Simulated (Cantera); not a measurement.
Cantera run:

```python
import numpy as np
import cantera as ct

gas_names = """
    H HNO HNO2 HNO3 HO2 H2 H2O H2O2 N NH NH2 NH3 NH2OH NO NO2 NO3 N2 N2H2 N2H4 N2O O OH O2 O3 Si SiH
    SiH2 SiH3 SiH4 SiN SiO SiO2 Si2 Si2N Si3
""".split()
cond_names = """
    H2O(s) H2O(L) Si(cr) Si(L) SiO2(Lqz) SiO2(hqz) SiO2(L) Si2N2O(s) Si3N4(a)
""".split()


# ... load() reads the species with a 1 bar reference pressure and builds the phases ...
atoms = {
    'Si3N4': {'Si': 3, 'N': 4},
    'H2O': {'H': 2, 'O': 1},
    'N2': {'N': 2},
}
top_T = {'Si2N2O(s)': 2100, 'Si3N4(a)': 2400}  # K; cautious upper limits of use, not melting points


# ... equilibrate(T, P, feed) seeds the gas with the atoms and calls Mixture.equilibrate('TP', solver="vcs", rtol=1e-11, max_steps=5000) ...
results = []
feed = {'Si3N4': 1, 'H2O': 2.9, 'N2': 1.7}  # mol
for P in [1, 6.8, 46, 320, 2200, 15000, 100000]:
    for T in [850, 950, 1050, 1150, 1250, 1350, 1450, 1550, 1650, 1750, 1850, 1950, 2050]:
        mix = equilibrate(T, P, feed)
        results.append((T, P, feed, dict(zip(mix.species_names, mix.species_moles))))

for T, P, feed, n in results:
    print(f"{T:7g} {P:10.4g}  " + (" + ".join(c for c in cond_names if n.get(c, 0) > 1e-12) or "gas only"))
```

Output:

```
    850          1  SiO2(hqz) + Si2N2O(s)
    950          1  SiO2(hqz) + Si2N2O(s)
   1050          1  SiO2(hqz) + Si2N2O(s)
   1150          1  SiO2(hqz) + Si2N2O(s)
   1250          1  SiO2(hqz) + Si2N2O(s)
   1350          1  SiO2(hqz) + Si2N2O(s)
   1450          1  Si2N2O(s)
   1550          1  Si(cr)
   1650          1  gas only
   1750          1  gas only
   1850          1  gas only
   1950          1  gas only
   2050          1  gas only
    850        6.8  SiO2(hqz) + Si2N2O(s)
    950        6.8  SiO2(hqz) + Si2N2O(s)
   1050        6.8  SiO2(hqz) + Si2N2O(s)
   1150        6.8  SiO2(hqz) + Si2N2O(s)
   1250        6.8  SiO2(hqz) + Si2N2O(s)
   1350        6.8  SiO2(hqz) + Si2N2O(s)
   1450        6.8  SiO2(hqz) + Si2N2O(s)
   1550        6.8  Si2N2O(s)
   1650        6.8  Si(cr)
   1750        6.8  gas only
   1850        6.8  gas only
   1950        6.8  gas only
   2050        6.8  gas only
    850         46  SiO2(hqz) + Si2N2O(s)
    950         46  SiO2(hqz) + Si2N2O(s)
   1050         46  SiO2(hqz) + Si2N2O(s)
   1150         46  SiO2(hqz) + Si2N2O(s)
   1250         46  SiO2(hqz) + Si2N2O(s)
   1350         46  SiO2(hqz) + Si2N2O(s)
   1450         46  SiO2(hqz) + Si2N2O(s)
   1550         46  Si2N2O(s)
   1650         46  Si2N2O(s)
   1750         46  Si(L)
   1850         46  gas only
   1950         46  gas only
   2050         46  gas only
    850        320  SiO2(hqz) + Si2N2O(s)
    950        320  SiO2(hqz) + Si2N2O(s)
   1050        320  SiO2(hqz) + Si2N2O(s)
   1150        320  SiO2(hqz) + Si2N2O(s)
   1250        320  SiO2(hqz) + Si2N2O(s)
   1350        320  SiO2(hqz) + Si2N2O(s)
   1450        320  SiO2(hqz) + Si2N2O(s)
   1550        320  SiO2(hqz) + Si2N2O(s)
   1650        320  SiO2(hqz) + Si2N2O(s)
   1750        320  Si2N2O(s)
   1850        320  Si(L)
   1950        320  Si(L)
   2050        320  gas only
    850       2200  SiO2(hqz) + Si2N2O(s)
    950       2200  SiO2(hqz) + Si2N2O(s)
   1050       2200  SiO2(hqz) + Si2N2O(s)
   1150       2200  SiO2(hqz) + Si2N2O(s)
   1250       2200  SiO2(hqz) + Si2N2O(s)
   1350       2200  SiO2(hqz) + Si2N2O(s)
   1450       2200  SiO2(hqz) + Si2N2O(s)
   1550       2200  SiO2(hqz) + Si2N2O(s)
   1650       2200  SiO2(hqz) + Si2N2O(s)
   1750       2200  SiO2(L) + Si2N2O(s)
   1850       2200  Si2N2O(s)
   1950       2200  Si(L)
   2050       2200  Si(L)
    850    1.5e+04  SiO2(hqz) + Si2N2O(s)
    950    1.5e+04  SiO2(hqz) + Si2N2O(s)
   1050    1.5e+04  SiO2(hqz) + Si2N2O(s)
   1150    1.5e+04  SiO2(hqz) + Si2N2O(s)
   1250    1.5e+04  SiO2(hqz) + Si2N2O(s)
   1350    1.5e+04  SiO2(hqz) + Si2N2O(s)
   1450    1.5e+04  SiO2(hqz) + Si2N2O(s)
   1550    1.5e+04  SiO2(hqz) + Si2N2O(s)
   1650    1.5e+04  SiO2(hqz) + Si2N2O(s)
   1750    1.5e+04  SiO2(L) + Si2N2O(s)
   1850    1.5e+04  SiO2(L) + Si2N2O(s)
   1950    1.5e+04  Si2N2O(s)
   2050    1.5e+04  Si(L)
    850      1e+05  SiO2(hqz) + Si2N2O(s)
    950      1e+05  SiO2(hqz) + Si2N2O(s)
   1050      1e+05  SiO2(hqz) + Si2N2O(s)
   1150      1e+05  SiO2(hqz) + Si2N2O(s)
   1250      1e+05  SiO2(hqz) + Si2N2O(s)
   1350      1e+05  SiO2(hqz) + Si2N2O(s)
   1450      1e+05  SiO2(hqz) + Si2N2O(s)
   1550      1e+05  SiO2(hqz) + Si2N2O(s)
   1650      1e+05  SiO2(hqz) + Si2N2O(s)
   1750      1e+05  SiO2(L) + Si2N2O(s)
   1850      1e+05  SiO2(L) + Si2N2O(s)
   1950      1e+05  SiO2(L) + Si2N2O(s)
   2050      1e+05  SiO2(L) + Si2N2O(s)
```

Equilibrium computed with Cantera from the NASA thermochemical tables; the gas is ideal and each condensed phase is pure. Mutual solubility and eutectic melting of coexisting phases are not modelled. The tables hold silica as quartz up to 1696 K and as liquid above; real silica turns to tridymite and cristobalite and melts near 1996 K. Gases not in the tables: Si(OH)4.
